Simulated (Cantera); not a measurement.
Source: NASA polynomial tables (part measured, part estimated), evaluated in Cantera. Values are per mole of reaction as written; species without (g) are pure solids or liquids, kept so even where they would boil at 1 bar.

O₃(g) + 3 MgCl₂ → 3 Cl₂(g) + 3 MgO, with ΔH° = -20.8 kJ and ΔS° = 241.8 J/K at 300 K.

**Question.** How far is the shortcut ΔG° ≈ ΔH°(300 K) − T·ΔS°(300 K) from the full temperature-dependent value at 625, 700, 775, 850, 925 K?

**Answer.** 
| T (K) | shortcut (kJ) | full (kJ) | difference (kJ) | difference in log10 K |
|---|---|---|---|---|
| 625 | -171.9 | -166.8 | -5.1 | 0.42 |
| 700 | -190.0 | -182.7 | -7.3 | 0.55 |
| 775 | -208.2 | -198.3 | -9.9 | 0.67 |
| 850 | -226.3 | -213.6 | -12.7 | 0.78 |
| 925 | -244.5 | -228.6 | -15.9 | 0.90 |
The shortcut ignores the heat-capacity change of the reaction.
